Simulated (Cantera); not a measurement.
A closed system holds: 1 mol C3H6, 0.16 mol CO2, 66 mol H2, at 1275 °C and 0.100 bar.

These are equilibrium values from Cantera (NASA tables, ideal gas, pure condensed phases), not measurements of a reactor. Candidate condensed phases: C, C6H6, C7H8, C8H18, H2O; 110 gas species. Kinetics and transport are ignored.

Base state: H2 0.995, CO 0.00462, CH4 0.000203, H 9.73e-5, C2H2 (acetylene) 1.56e-5 (mole fractions); condensed: C(graphite).

Question: What changes in the equilibrium state with this change: C3H6 replaced by CH3OH?

Answer: 
```tsv
species	before	after
H2	0.995	0.981
CO	0.00462	0.0168
H2O	5.64e-7	0.00230
C2H2 (acetylene)	1.56e-5	<1e-9
CO2	<1e-9	1.41e-5
CH4	0.000203	1.73e-7
H	9.73e-5	9.66e-5
C(graphite), mol	2.82	0
```

Question: What changes in the equilibrium state with this change: temperature from 1275 °C to 752 °C?

Answer: 
```json
[
 {"species": "H2", "before": "0.995", "after": "0.988"},
 {"species": "CH4", "before": "0.000203", "after": "0.00718"},
 {"species": "CO", "before": "0.00462", "after": "0.00453"},
 {"species": "H2O", "before": "5.64e-7", "after": "0.000119"},
 {"species": "C2H2 (acetylene)", "before": "1.56e-5", "after": "2.18e-9"},
 {"species": "H", "before": "9.73e-5", "after": "1.37e-8"},
 {"species": "C(graphite), mol", "before": "2.82", "after": "2.35"}
]
```

Question: What changes in the equilibrium state with this change: C3H6 replaced by acetone?

Answer: 
| species | before | after |
|---|---|---|
| H2 | 0.995 | 0.981 |
| CO | 0.00462 | 0.0188 |
| CH4 | 0.000203 | 0.000197 |
| C2H2 (acetylene) | 1.56e-5 | 1.54e-5 |
| H | 9.73e-5 | 9.66e-5 |
| C(graphite), mol | 2.82 | 1.82 |
The feed counts by its element totals alone.
